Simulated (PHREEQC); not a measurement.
Predominance of Fe at 25 °C: total Fe 0.002 mol/kgw, in an inert sodium salt; pH is set by adding NaOH or an inert acid, and the ionic strength runs from 0.017 to 0.15 mol/kgw over the map. No CO2 enters from the air. The second axis is pe, inside the stability field of water, with full redox equilibrium. The run lets Hematite, Magnetite precipitate or redissolve, and no other solid.  Each point names the form that holds most of the Fe.

All values are PHREEQC results (ion-association model, wateq4f.dat), not measurements.

**Question.** Which form predominates at each of these points? (1) pH 1, pe 8 (Eh 0.47 V); (2) pH 9, pe -7 (Eh -0.41 V); (3) pH 4, pe -1 (Eh -0.06 V); (4) pH 4, pe 13 (Eh 0.77 V); (5) pH 12, pe -10 (Eh -0.59 V); (6) pH 12, pe -7 (Eh -0.41 V).

**Answer.** (1) Fe+2; (2) Magnetite (solid); (3) Fe+2; (4) Hematite (solid); (5) Magnetite (solid); (6) Hematite (solid).

Phases and species missing from the database can't appear, and slow reactions may keep a real system off this map.  Solid Fe(OH)2 and iron metal are not in the database.
